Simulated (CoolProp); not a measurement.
A single-stage vapour-compression cycle with the fluid: evaporating at 237.15 K (dew point), condensing at 287.15 K (bubble point), superheat 5 K, subcooling 0 K, compressor efficiency 0.85, no pressure losses. The same conditions are run with several fluids, on thermodynamics alone (safety and materials aside).

The numbers come from the reference Helmholtz-energy equation of state of each fluid (isobutane: Bücker 2006; R124: de Vries 1995; dimethyl ether: Wu 2011; R1234ze(E): Thol 2016; hydrogen chloride: Thol 2018; R22: Kamei 1995) in CoolProp.

```csv
fluid,cooling COP,pressure ratio,discharge temperature (K),refrigerating effect (kJ/kg),volumetric capacity (kJ/m³)
isobutane,3.30,7.16,302.0,281,290
R124,3.26,8.19,303.5,127,286
dimethyl ether,3.36,7.00,326.8,370,525
R1234ze(E),3.22,7.78,302.0,144,378
hydrogen chloride,2.88,4.17,377.5,290,5220
R22,3.26,6.07,335.4,176,995
```
